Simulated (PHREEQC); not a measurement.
Solution (25 °C): 0.97 mol KOH, 0.00013 mol K2SO4 and 0.085 mol CuSO4 per kg of water. Closed to the air; pH follows from the charge balance.

Computed with PHREEQC (ion-association model, wateq4f.dat).

Give the saturation index SI = log(IAP/K) of Tenorite (CuO), Cu(OH)2 (Cu(OH)2), Antlerite (Cu3(OH)4SO4), Brochantite (Cu4(OH)6SO4), before anything precipitates. Which could form?

Tenorite +3.37; Cu(OH)2 +2.33; Antlerite -4.67; Brochantite -0.74. Supersaturated: Tenorite, Cu(OH)2. (pH 13.58.)

Caution: at this ionic strength the ion-association model is outside its range; a Pitzer model would be the better tool where its parameters exist.

A positive SI says that a solid can form, not how fast.
